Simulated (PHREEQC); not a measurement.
PHREEQC input (ion-association model, wateq4f.dat):

```
SOLUTION_SPECIES
  PO4-3 + 3H+ = H3PO4  # constants of phreeqc.dat
    -log_k 21.721
    -delta_h -10.1 kJ
SOLUTION 1
  temp 25
  units mmol/kgw
  pH 7 charge
  Se(6) 2.2
  P 37
END
```

Output:

```
Initial solution 1.

-----------------------------Solution composition------------------------------

	Elements           Molality       Moles

	P                 3.700e-02   3.700e-02
	Se(6)             2.200e-03   2.200e-03

----------------------------Description of solution----------------------------

                                       pH  =   1.832      Charge balance
                                       pe  =   4.000
                        Activity of water  =   0.999
                 Ionic strength (mol/kgw)  =   1.799e-02
                       Mass of water (kg)  =   1.000e+00
                 Total alkalinity (eq/kg)  =  -4.140e-02
                       Temperature (°C)  =  25.00
                  Electrical balance (eq)  =  -1.121e-15
 Percent error, 100*(Cat-|An|)/(Cat+|An|)  =  -0.00
                               Iterations  =   9
                                  Total H  = 1.111278e+02
                                  Total O  = 5.566302e+01

----------------------------Distribution of species----------------------------

                                               Log       Log       Log    mole V
   Species          Molality    Activity  Molality  Activity     Gamma  cm³/mol

   H+              1.647e-02   1.472e-02    -1.783    -1.832    -0.049      0.00
   OH-             7.790e-13   6.796e-13   -12.108   -12.168    -0.059     (0)
   H2O             5.551e+01   9.991e-01     1.744    -0.000     0.000     18.07
H(0)          3.054e-15
   H2              1.527e-15   1.533e-15   -14.816   -14.814     0.002     (0)
O(0)          0.000e+00
   O2              0.000e+00   0.000e+00   -62.754   -62.752     0.002     (0)
P             3.700e-02
   H3PO4           2.424e-02   2.434e-02    -1.615    -1.614     0.002     (0)
   H2PO4-          1.276e-02   1.123e-02    -1.894    -1.949    -0.055     (0)
   HPO4-2          7.943e-08   4.739e-08    -7.100    -7.324    -0.224     (0)
   PO4-3           4.639e-18   1.452e-18   -17.334   -17.838    -0.505     (0)
Se(6)         2.200e-03
   SeO4-2          1.515e-03   8.917e-04    -2.820    -3.050    -0.230     (0)
   HSeO4-          6.848e-04   5.998e-04    -3.164    -3.222    -0.058     (0)

------------------------------Saturation indices-------------------------------

  Phase               SI** log IAP   log K(298 K,   1 atm)

  H2(g)           -11.66    -14.81   -3.15  H2
  H2O(g)           -1.51     -0.00    1.51  H2O
  O2(g)           -59.86    -62.75   -2.89  O2

**For a gas, SI = log10(fugacity). Fugacity = pressure * phi / 1 atm.
  For ideal gases, phi = 1.
```

No solid was allowed to form. Species that the database lacks are ignored. H3PO4, which wateq4f.dat lacks, is added to it with the constant of phreeqc.dat. Rows of some solids may be left out of the saturation table. The pe isn't typed and stays at its default of 4, so the indices of metals, sulfur and redox gases mean little.
